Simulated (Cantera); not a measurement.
Equilibrium for silicon carbide growth: SiH₂Cl₂ + C₂H₂ + H₂

Charge: 1 mol SiH₂Cl₂, 0.24 mol C₂H₂, a varied amount of H₂, at 16.0 mbar.

Equilibrium computed with Cantera from the NASA thermochemical tables; the gas is ideal and each condensed phase is pure. Candidate condensed phases: C, C₆H₆, C₇H₈, C₈H₁₈, Si, SiC; 109 gas species. Mutual solubility and eutectic melting of coexisting phases are not modelled. The tables' values for SiCl₃ are old estimates. Equilibrium is a limit: real reactors are often held back by kinetics, nucleation or transport.

### Question
Map the stable condensed phases over T = 1377, 1452, 1527, 1602, 1677, 1752, 1827, 1902, 1977, 2052, 2127, 2202 °C and n(H₂) in mol = 190, 220, 260, 300, 350, 410, 480, 560, 650, 770, 900, 1000, 1200.

### Answer
```
T in °C \ n(H₂) in mol
          190  220  260  300  350  410  480  560  650  770  900 1000 1200
   2202     A    A    A    A    A    A    A    A    A    A    A    A    A
   2127     A    A    A    A    A    A    A    A    A    A    A    A    A
   2052     A    A    A    A    A    A    A    A    A    A    A    A    A
   1977     A    A    A    A    A    A    A    A    A    A    A    A    A
   1902     B    B    A    A    A    A    A    A    A    A    A    A    A
   1827     B    B    B    B    B    B    B    B    A    A    A    A    A
   1752     B    B    B    B    B    B    B    B    B    B    B    B    B
   1677     C    C    C    B    B    B    B    B    B    B    B    B    B
   1602     C    C    C    C    C    C    C    C    C    B    B    B    B
   1527     C    C    C    C    C    C    C    C    C    C    C    C    C
   1452     C    C    C    C    C    C    C    C    C    C    C    C    C
   1377     C    C    C    C    C    C    C    C    C    C    C    C    C
```
A: gas only; B: SiC; C: Si + SiC.
